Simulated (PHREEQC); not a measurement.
Geothermal or formation water: an equilibrium model

Model water analysis in mmol/kgw, 55 °C, pH 6.99:

| constituent | mmol/kgw |
|---|---|
| Na | 109 |
| K | 0.81 |
| Ca | 29.4 |
| Mg | 0.119 |
| Cl | 135 |
| S(6) | 15.1 |
| Alkalinity (meq/kgw) | 4.69 |
| Br | 0.26 |

Cl is adjusted to close the charge balance.
Valence states are taken as typed.

Model: Pitzer model, pitzer.dat, run in PHREEQC.

Task: Give the saturation index SI = log(IAP/K) of Glauberite (Na2Ca(SO4)2), Hexahydrite (MgSO4:6H2O), Thenardite (Na2SO4), Mirabilite (Na2SO4:10H2O), before anything precipitates. Which could form?

Result: Glauberite -3.83; Hexahydrite -5.47; Thenardite -4.36; Mirabilite -4.59. All of them are undersaturated. (pH 6.99.)

Away from 25 °C the constants follow the database's enthalpies or fits; those with neither stay at their 25 °C values.

A positive SI says that a solid can form, not how fast.
